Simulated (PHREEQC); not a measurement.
PHREEQC input (ion-association model, phreeqc.dat):

```
SOLUTION 1
  temp 77
  units mol/kgw
  pH 7 charge
  F 0.446
  Si 0.068
  B 0.003
  Cl 0.0046
END
```

Output (species under 1e-08 mol/kgw left out):

```
Initial solution 1.

-----------------------------Solution composition------------------------------

	Elements           Molality       Moles

	B                 3.000e-03   3.000e-03
	Cl                4.600e-03   4.600e-03
	F                 4.460e-01   4.460e-01
	Si                6.800e-02   6.800e-02

----------------------------Description of solution----------------------------

                                       pH  =   0.970      Charge balance
                                       pe  =   4.000
    Specific Conductance (µS/cm,  77°C)  = 89990
                        Density (g/cm³)  =   0.98073
                               Volume (L)  =   1.03086
                        Activity of water  =   0.996
                 Ionic strength (mol/kgw)  =   2.021e-01
                       Mass of water (kg)  =   1.000e+00
                 Total alkalinity (eq/kg)  =  -4.506e-01
                       Temperature (°C)  =  77.00
                  Electrical balance (eq)  =  -5.038e-13
 Percent error, 100*(Cat-|An|)/(Cat+|An|)  =  -0.00
                               Iterations  =  17
                                  Total H  = 1.112084e+02
                                  Total O  = 5.551940e+01

----------------------------Distribution of species----------------------------

                                               Log       Log       Log    mole V
   Species          Molality    Activity  Molality  Activity     Gamma  cm³/mol

   H+              1.373e-01   1.071e-01    -0.862    -0.970    -0.108      0.00
   H2O             5.551e+01   9.956e-01     1.744    -0.002     0.000     18.50
B             3.000e-03
   BF4-            2.824e-03   2.039e-03    -2.549    -2.691    -0.142     (0)
   H3BO3           1.004e-04   1.052e-04    -3.998    -3.978     0.020     41.65
   BF3OH-          6.400e-05   4.620e-05    -4.194    -4.335    -0.142     (0)
   BF2(OH)2-       1.143e-05   8.250e-06    -4.942    -5.084    -0.142     (0)
Cl            4.600e-03
   Cl-             4.600e-03   3.175e-03    -2.337    -2.498    -0.161     18.11
F             4.460e-01
   SiF6-2          6.480e-02   1.705e-02    -1.188    -1.768    -0.580     44.72
   HF              4.547e-02   4.764e-02    -1.342    -1.322     0.020     13.85
   BF4-            2.824e-03   2.039e-03    -2.549    -2.691    -0.142     (0)
   F-              1.566e-04   1.067e-04    -3.805    -3.972    -0.167     -1.87
   BF3OH-          6.400e-05   4.620e-05    -4.194    -4.335    -0.142     (0)
   HF2-            3.041e-05   2.196e-05    -4.517    -4.658    -0.142     22.99
   BF2(OH)2-       1.143e-05   8.250e-06    -4.942    -5.084    -0.142     (0)
Si            6.800e-02
   SiF6-2          6.480e-02   1.705e-02    -1.188    -1.768    -0.580     44.72
   H4SiO4          3.200e-03   3.352e-03    -2.495    -2.475     0.020     49.47

------------------------------Saturation indices-------------------------------

  Phase               SI** log IAP   log K(350 K,   1 atm)

  Chalcedony        0.57     -2.47   -3.04  SiO2
  H2(g)           -10.15    -13.28   -3.13  H2
  H2O(g)           -0.39     -0.00    0.39  H2O
  O2(g)           -48.43    -51.53   -3.10  O2
  Quartz            0.86     -2.47   -3.33  SiO2
  SiO2(a)          -0.12     -2.47   -2.35  SiO2

**For a gas, SI = log10(fugacity). Fugacity = pressure * phi / 1 atm.
  For ideal gases, phi = 1.
```

This is a speciation only: nothing precipitates in the calculation. Examples of supersaturated solids here: Quartz (slow to form), Chalcedony (slow to form). Others may be too. Constants without temperature data keep their 25 °C values here. SiF6-2 is the database's only silicon fluoride. Real BF4- forms and hydrolyses slowly; the run takes it at equilibrium. Rows of some solids may be left out of the saturation table. The pe isn't typed and stays at its default of 4, so the indices of metals, sulfur and redox gases mean little. The printed conductance leaves out ions that have no diffusion coefficient in the database. Solids whose constants lack an enthalpy keep their 25 °C log K in the table.
